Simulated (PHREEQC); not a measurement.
2.6 mol of Pyrite (FeS2) reacts with 1 kg of water holding 0.0059 mol/kgw H2SO4 at 25 °C by the database's rate law, with log area 1.4 (m² per mol), exponents 0.67, 0.5 (O2) and -0.11 (H+). Oxygen alone is held at its pressure in air (log pO2 = -0.68). CO2 from the air is kept out. Only these solids could form: Fe(OH)3(a).

The numbers come from PHREEQC with the ion-association model, phreeqc.dat.

```tsv
time (s)	pH	dissolved Fe (mol/kgw)	dissolved S (mol/kgw)
8000	2.06	9.18e-5	0.00608
12700	2.06	0.000146	0.00619
20100	2.06	0.000231	0.00636
31800	2.05	0.000365	0.00663
50500	2.05	0.000579	0.00706
80000	2.04	0.000916	0.00773
127000	2.03	0.00145	0.00880
201000	2.01	0.00229	0.0105
318000	1.99	0.00361	0.0131
505000	1.95	0.00570	0.0173
800000	1.91	0.00895	0.0238
1270000	1.85	0.0140	0.0340
2010000	1.77	0.0219	0.0497
3180000	1.69	0.0340	0.0738
5050000	1.60	0.0527	0.111
8000000	1.50	0.0811	0.168
```
